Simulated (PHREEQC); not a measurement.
Consider water at 20 °C with 0.061 mol NH3, 0.0025 mol K2SiO3 and 4.4e-05 mol (CH3)4NCl per kg of water. Closed to the air; pH follows from the charge balance.

Computed with PHREEQC (ion-association model, phreeqc.dat).

Q: Give the saturation index SI = log(IAP/K) of Chalcedony (SiO2), Quartz (SiO2), SiO2(a) (SiO2), before anything precipitates. Which could form?

A: Chalcedony -0.73; Quartz -0.28; SiO2(a) -1.58. All of them are undersaturated. (pH 11.59.)

(CH3)4N+ isn't in the database: it is added as a free cation with an ion size of 4 Å.
